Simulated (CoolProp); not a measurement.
R1234yf at 293.15 K and 0.256 MPa is throttled through a valve to 0.0718 MPa with no heat exchange. Each further row changes one setting.

Model: reference Helmholtz-energy equation of state, Lemmon 2022, in CoolProp.

```json
[
 {"case": "as stated", "temperature change (K)": "-3.7", "final density (kg/m³)": "3.46"},
 {"case": "outlet pressure 0.0215 MPa", "temperature change (K)": "-4.7", "final density (kg/m³)": "1.03"},
 {"case": "outlet pressure 0.0933 MPa", "temperature change (K)": "-3.3", "final density (kg/m³)": "4.52"}
]
```
